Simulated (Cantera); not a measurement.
What does this Cantera script print?

```python
import numpy as np
import cantera as ct

gas = ct.Solution("gri30.yaml")
gas.TPX = 325, 500000, {'C2H4': 1, 'O2': 5.08, 'N2': 19.1}
inlet = ct.Reservoir(gas, clone=True)
gas.equilibrate("HP")  # start burning
reactor = ct.IdealGasConstPressureReactor(gas, energy="on", clone=False)
exhaust = ct.Reservoir(gas, clone=True)
tau = [0.082, 0.028, 0.0092, 0.0031, 0.001, 0.00034, 0.00011, 3.8e-05, 1.3e-05][0]
for a, b in ((inlet, reactor), (reactor, exhaust)):
    ct.MassFlowController(a, b, mdot=lambda t: reactor.mass / tau)
net = ct.ReactorNet([reactor])
show = ['C2H4', 'O2', 'H2O', 'CH2O', 'H2']

rows = []
print(f"{'tau/s':>10s}{'T/K':>9s}" + "".join(f"{s:>11s}" for s in show))
for tau in [0.082, 0.028, 0.0092, 0.0031, 0.001, 0.00034, 0.00011, 3.8e-05, 1.3e-05]:
    net.initial_time = 0.0
    net.advance(30 * tau)
    before = gas.X
    net.advance(40 * tau)
    drift = np.max(np.abs(gas.X - before) / (gas.X + 1e-9))
    rows.append([gas.T, *gas[show].X, drift])
    print(f"{tau:10.3e}{gas.T:9.1f}" + "".join(f"{x:11.3e}" for x in gas[show].X))
```

Result:

```
     tau/s      T/K       C2H4         O2        H2O       CH2O         H2
 8.200e-02   1811.7  3.700e-06  8.255e-02  7.910e-02  2.111e-07  2.092e-05
 2.800e-02   1809.0  7.780e-06  8.261e-02  7.897e-02  4.771e-07  3.814e-05
 9.200e-03   1803.5  1.584e-05  8.276e-02  7.874e-02  1.088e-06  7.525e-05
 3.100e-03   1793.2  3.079e-05  8.310e-02  7.839e-02  2.451e-06  1.485e-04
 1.000e-03   1772.2  6.123e-05  8.396e-02  7.778e-02  5.844e-06  2.981e-04
 3.400e-04   1732.8  1.239e-04  8.586e-02  7.684e-02  1.404e-05  5.615e-04
 1.100e-04   1643.7  3.278e-04  9.118e-02  7.513e-02  4.199e-05  1.068e-03
 3.800e-05    325.0  3.971e-02  2.017e-01  1.558e-15  2.153e-17  7.413e-17
 1.300e-05    325.0  3.971e-02  2.017e-01  7.094e-19  9.804e-21  3.376e-20
```

Computed with Cantera and GRI-Mech 3.0 (53 species, 325 reactions). GRI-Mech 3.0 was tuned for natural gas; its chemistry of ethylene as a main component is partial and can be far from experiment.
